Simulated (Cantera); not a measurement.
What does this Cantera script print?

```python
import numpy as np
import cantera as ct

gas_names = """
    O2 CL2
""".split()
cond_names = """
    Sr(L) SrCL2(L) SrO(s)
""".split()


# ... load() reads the species with a 1 bar reference pressure and builds the phases ...
species = {s.name: s for s in load("nasa_gas.yaml", gas_names) + load("nasa_condensed.yaml", cond_names)}
T = 1375
g = {n: (s.thermo.h(T) - T * s.thermo.s(T)) / (ct.gas_constant * T * np.log(10)) for n, s in species.items()}
valid = cond_names  # the entries whose range holds T


def stable(la, lb):
    # potentials (over RT ln 10) of the two non-metals from log10 p(O2) and log10 p(CL2) in bar
    mu = {}
    mu["O"] = (g["O2"] + la) / 2
    mu["Cl"] = (g["CL2"] + lb) / 2
    cost = {}
    for n in valid:
        c = species[n].composition
        cost[n] = (g[n] - sum(c.get(e, 0) * m for e, m in mu.items())) / c["Sr"]
    return min(cost, key=cost.get)


results = []
for lb in [1, -0.9, -2.8, -4.8, -6.7, -8.6, -10.5, -12.4, -14.3, -16.2, -18.2, -20.1, -22]:
    row = [stable(la, lb) for la in [-15, -14.3, -13.6, -13, -12.3, -11.6, -10.9, -10.2, -9.5, -8.9, -8.2, -7.5, -6.8, -6.1, -5.5, -4.8, -4.1, -3.4, -2.7, -2, -1.4, -0.7, 0]]
    results.append(row)
    print(f"{lb:6.1f}  " + " ".join(f"{valid.index(n):x}" for n in row))
print("key: " + ", ".join(f"{i:x} {n}" for i, n in enumerate(valid)))
```

Result:

```
   1.0  1 1 1 1 1 1 1 1 1 1 1 1 1 1 1 1 1 1 1 1 1 1 1
  -0.9  1 1 1 1 1 1 1 1 1 1 1 1 1 1 1 1 1 1 1 1 1 1 1
  -2.8  1 1 1 1 1 1 1 1 1 1 1 1 1 1 1 1 1 1 1 1 1 1 1
  -4.8  1 1 1 1 1 1 1 1 1 1 1 1 1 1 1 1 1 1 1 1 1 1 1
  -6.7  1 1 1 1 1 1 1 1 1 1 1 1 1 1 1 1 1 1 1 1 1 1 2
  -8.6  1 1 1 1 1 1 1 1 1 1 1 1 1 1 1 1 2 2 2 2 2 2 2
 -10.5  1 1 1 1 1 1 1 1 1 1 1 2 2 2 2 2 2 2 2 2 2 2 2
 -12.4  1 1 1 1 1 2 2 2 2 2 2 2 2 2 2 2 2 2 2 2 2 2 2
 -14.3  2 2 2 2 2 2 2 2 2 2 2 2 2 2 2 2 2 2 2 2 2 2 2
 -16.2  2 2 2 2 2 2 2 2 2 2 2 2 2 2 2 2 2 2 2 2 2 2 2
 -18.2  2 2 2 2 2 2 2 2 2 2 2 2 2 2 2 2 2 2 2 2 2 2 2
 -20.1  2 2 2 2 2 2 2 2 2 2 2 2 2 2 2 2 2 2 2 2 2 2 2
 -22.0  2 2 2 2 2 2 2 2 2 2 2 2 2 2 2 2 2 2 2 2 2 2 2
key: 0 Sr(L), 1 SrCL2(L), 2 SrO(s)
```

Cantera with NASA thermochemical tables; ideal gases at 1 bar, condensed phases pure. Not in the tables: the peroxide, oxide halides.
